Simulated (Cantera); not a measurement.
Predominance diagram of Li at 950 K against the partial pressures of O2 and Cl2 (log10, bar). Standard-state values (1 bar) from the NASA 1993 polynomials, evaluated with Cantera. Candidates: Li(l), LiCl(l), Li2O(s). Only these pure phases compete in this equilibrium. Not in the tables: the peroxide.

```
log p(Cl2) \ log p(O2)
        columns: -27, -24.9, -22.8, -20.8, -18.7, -16.6, -14.5, -12.5, -10.4, -8.3, -6.2, -4.2, -2.1, 0
      1  A A A A A A A A A A A A A A
   -1.5  A A A A A A A A A A A A A A
   -4.1  A A A A A A A A A A A A A A
   -6.6  A A A A A A A A A A A A A A
   -9.2  A A A A A A A A A A A A A A
  -11.7  A A A A A A A A A A A A B B
  -14.3  A A A A A A A A A A B B B B
  -16.8  A A A A A A A B B B B B B B
  -19.4  A A A A A B B B B B B B B B
  -21.9  A A A B B B B B B B B B B B
  -24.5  B B B B B B B B B B B B B B
    -27  B B B B B B B B B B B B B B
```

A: LiCl(l); B: Li2O(s).
